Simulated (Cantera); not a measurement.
Charge: 1 mol Ti(NMe₂)₄, a varied amount of O₂, held at 1.00 bar.

Equilibrium computed with Cantera from the NASA thermochemical tables; the gas is ideal and each condensed phase is pure. Candidate condensed phases: C, C₆H₆, C₇H₈, C₈H₁₈, H₂O, Ti, TiC, TiN, TiO, TiO₂, Ti₂O₃, Ti₃O₅, Ti₄O₇; 139 gas species. The feed counts by its element totals alone. Mutual solubility and eutectic melting of coexisting phases are not modelled. TiN, TiC: taken at fixed stoichiometry. Condensed phases not in the tables: Magnéli phases beyond Ti₄O₇, solid solutions among these carbides, nitrides and lower oxides. Kinetics and transport are ignored.

Stable condensed phases, one row left out:

```
T in °C \ n(O₂) in mol
         1.2 1.8 2.8 4.3 6.7  10  16
   1925    A   A   A   B   C   D   D
   1825    A   A   A   B   C   D   D
   1725    A   A   A   B   C   D   D
   1625    A   A   A   B   D   D   D
   1525    A   A   A   B   D   D   D
   1325    E   E   E   F   D   D   D
   1225    E   E   E   F   D   D   D
   1125    E   G   H   H   D   D   D
   1025    I   J   J   K   D   D   D
    925    L   K   K   K   D   D   D
    825    K   K   K   K   D   D   D
```

A: C + TiC; B: TiN + Ti₂O₃; C: Ti₄O₇; D: TiO₂; E: C + TiN; F: TiN + Ti₃O₅; G: C + TiN + Ti₃O₅; H: C + Ti₃O₅; I: C + TiN + Ti₄O₇; J: C + Ti₄O₇; K: C + TiO₂; L: C + TiO₂ + Ti₄O₇.

Problem. Give the row for 1425 °C.

Solution. 1.2: C + TiC; 1.8: C + TiC; 2.8: C + TiC; 4.3: TiN + Ti₃O₅; 6.7: TiO₂; 10: TiO₂; 16: TiO₂.
